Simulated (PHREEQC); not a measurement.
Dissolve 0.9 mol/kgw CaCl2, 0.04 mol/kgw BaCl2 and 1.9 mol/kgw MgCl2 at 25 °C. Closed to the air; pH follows from the charge balance.

Model: Pitzer model, pitzer.dat, run in PHREEQC.

**Question.** Give the saturation index SI = log(IAP/K) of Bischofite (MgCl2:6H2O), MgCl2_4H2O (MgCl2:4H2O), before anything precipitates. Which could form?

**Answer.** Bischofite -2.77; MgCl2_4H2O -4.91. All of them are undersaturated.

A positive SI says that a solid can form, not how fast.
